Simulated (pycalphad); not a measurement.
# Effect of Al content in Si-Al-Cu-Mg

All values are pycalphad results on the COST 507 light-alloy database (1999) (1 atm), not direct measurements. The data set is of 1999 and partly superseded. Not assessed as a whole: an extrapolation from subsystems, which can miss ternary compounds. Amounts are mole fractions of atoms.

One of these alloys has its liquidus at 819 °C, its solidus at 474 °C, and holds HCP_A3 0.33, MG2SI 0.33, LAVES_C15 0.21, CUMG2 0.14 at 177 °C. Which?
A. Si-2.2Al-13.9Cu-70.8Mg (at.%)
B. Si-1.1Al-13.9Cu-70.8Mg (at.%)
C. Si-4.4Al-13.9Cu-70.8Mg (at.%)
D. Si-0.83Al-13.9Cu-70.8Mg (at.%)
E. Si-3.3Al-13.9Cu-70.8Mg (at.%)

C, Si-4.4Al-13.9Cu-70.8Mg (at.%). The others: Si-0.83Al-13.9Cu-70.8Mg (at.%), liquidus 875, solidus 474; Si-1.1Al-13.9Cu-70.8Mg (at.%), liquidus 871, solidus 474; Si-2.2Al-13.9Cu-70.8Mg (at.%), liquidus 855, solidus 474; Si-3.3Al-13.9Cu-70.8Mg (at.%), liquidus 837, solidus 474

Database names, with the compositions (at.%) that they take in these runs: MG2SI: Mg 67 Si 33; LAVES_C15: Cu 43-49 Mg 33 Al 17-23 Si 0; CUMG2: Mg 67 Cu 33. HCP_A3 is hcp.
